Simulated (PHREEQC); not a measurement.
A solution holds 0.16 mol/kgw Cu(NO3)2, 0.00037 mol/kgw HBF4 and 0.0099 mol/kgw FeCl3, at 20 °C. Closed to the air; pH follows from the charge balance.

All values are PHREEQC results (ion-association model, phreeqc.dat), not measurements.

Problem. Give the saturation index SI = log(IAP/K) of Goethite (FeOOH), Hematite (Fe2O3), Fe(OH)3(a) (Fe(OH)3), before anything precipitates. Which could form?

Solution. Goethite +4.52; Hematite +11.03; Fe(OH)3(a) -1.19. Supersaturated: Goethite, Hematite. (pH 2.39.)

Real BF4- forms and hydrolyses slowly; the run takes it at equilibrium. Fluoro complexes past AlF4- and FeF3 are missing from the database.

A positive SI says that a solid can form, not how fast.
